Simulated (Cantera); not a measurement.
Feed: 1 mol CHF3, 0.044 mol F2, 5.9 mol H2, held at 2377 °C and 6700 Pa.

Cantera equilibrium calculation (NASA polynomials, part measured and part estimated; ideal gas, pure solids and liquids). Candidate condensed phases: C, C6H6, C7H8, C8H18; 95 gas species. Rates play no part.

Base state: H2 0.498, HF 0.363, H 0.128, C2H2 (acetylene) 0.00978, F 0.000282, C2H 0.000243, C4H2 7.96e-5, C3 6.68e-5 (mole fractions); condensed: C(graphite).

What changes in the equilibrium state with this change: H2 from 5.9 to 0.11 mol?


```
species             before     after
----------------  --------  --------
HF                   0.363     0.490
F                 0.000282     0.273
CF2                2.24e-7     0.211
H2                   0.498   9.64e-7
CF                 1.42e-5    0.0138
H                    0.128  0.000178
CF4                  <1e-9   0.00764
CF3                  <1e-9   0.00399
C2H2 (acetylene)   0.00978   1.89e-8
C(graphite), mol     0.825     0.412
```
Gases not in the tables: C2F6 and larger saturated fluorocarbons.
